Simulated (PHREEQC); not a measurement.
PHREEQC input (ion-association model, phreeqc.dat):

```
SOLUTION 1
  temp 80
  units mol/kgw
  pH 7 charge
  N(5) 0.024065
  K 6.5e-05
END
```

Output:

```
Initial solution 1.

-----------------------------Solution composition------------------------------

	Elements           Molality       Moles

	K                 6.500e-05   6.500e-05
	N(5)              2.406e-02   2.406e-02

----------------------------Description of solution----------------------------

                                       pH  =   1.680      Charge balance
                                       pe  =   4.000
    Specific Conductance (µS/cm,  80°C)  = 22666
                        Density (g/cm³)  =   0.97253
                               Volume (L)  =   1.02981
                        Activity of water  =   0.999
                 Ionic strength (mol/kgw)  =   2.407e-02
                       Mass of water (kg)  =   1.000e+00
                 Total alkalinity (eq/kg)  =  -2.400e-02
                       Temperature (°C)  =  80.00
                  Electrical balance (eq)  =   4.206e-17
 Percent error, 100*(Cat-|An|)/(Cat+|An|)  =   0.00
                               Iterations  =   9
                                  Total H  = 1.110364e+02
                                  Total O  = 5.557841e+01

----------------------------Distribution of species----------------------------

                                               Log       Log       Log    mole V
   Species          Molality    Activity  Molality  Activity     Gamma  cm³/mol

   H+              2.400e-02   2.089e-02    -1.620    -1.680    -0.060      0.00
   OH-             1.465e-11   1.233e-11   -10.834   -10.909    -0.075     -4.44
   H2O             5.551e+01   9.992e-01     1.744    -0.000     0.000     18.54
H(0)          3.871e-15
   H2              1.936e-15   1.946e-15   -14.713   -14.711     0.002     28.57
K             6.500e-05
   K+              6.500e-05   5.475e-05    -4.187    -4.262    -0.074     10.09
N(5)          2.406e-02
   NO3-            2.406e-02   2.018e-02    -1.619    -1.695    -0.077     32.29
O(0)          0.000e+00
   O2              0.000e+00   0.000e+00   -47.976   -47.974     0.002     33.17

------------------------------Saturation indices-------------------------------

  Phase               SI** log IAP   log K(353 K,   1 atm)

  H2(g)           -11.58    -14.71   -3.13  H2
  H2O(g)           -0.33     -0.00    0.33  H2O
  O2(g)           -44.87    -47.97   -3.11  O2

**For a gas, SI = log10(fugacity). Fugacity = pressure * phi / 1 atm.
  For ideal gases, phi = 1.
```

Precipitation was switched off in this run. At this temperature some constants are extrapolated from 25 °C, and those without enthalpy data are left unchanged. Rows of some solids may be left out of the saturation table. The pe isn't typed and stays at its default of 4, so the indices of metals, sulfur and redox gases mean little. Solids whose constants lack an enthalpy keep their 25 °C log K in the table.
